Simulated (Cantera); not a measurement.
A perfectly stirred reactor is fed with 8.34 % C2H4, 19.3 % O2, 72.4 % N2, equivalence ratio 1.3, at 3750 Torr; it is adiabatic with a 725 K inlet, and is followed from long to short residence time, starting on the burning branch (τ in s: 0.042, 0.019, 0.0086, 0.0039, 0.0017, 0.00079, 0.00035, 0.00016, 7.2e-05).

Model: GRI-Mech 3.0 (53 species, 325 reactions), integrated in Cantera. GRI-Mech 3.0 was tuned for natural gas; its chemistry of ethylene as a main component is partial and can be far from experiment.

Problem. Predict: blow-out, bracketed by the residence times tried; x(C2H4) at τ = 42.0 ms; x(O2) at τ = 42.0 ms; x(C2H) at τ = 42.0 ms; x(O) at τ = 42.0 ms; x(HCO) at τ = 42.0 ms; x(C2H4) at τ = 1.70 ms; x(O2) at τ = 1.70 ms; x(C2H) at τ = 1.70 ms; x(O) at τ = 1.70 ms; x(HCO) at τ = 1.70 ms.

Solution. 
| Quantity | Value |
|---|---|
| blow-out, bracketed by the residence times tried | burning at 72.0 µs, the shortest tried |
| x(C2H4) at τ = 42.0 ms | 3.54e-7 |
| x(O2) at τ = 42.0 ms | 0.000555 |
| x(C2H) at τ = 42.0 ms | 2.77e-8 |
| x(O) at τ = 42.0 ms | 0.000253 |
| x(HCO) at τ = 42.0 ms | 1.60e-7 |
| x(C2H4) at τ = 1.70 ms | 6.67e-6 |
| x(O2) at τ = 1.70 ms | 0.00125 |
| x(C2H) at τ = 1.70 ms | 4.79e-7 |
| x(O) at τ = 1.70 ms | 0.000492 |
| x(HCO) at τ = 1.70 ms | 4.70e-7 |
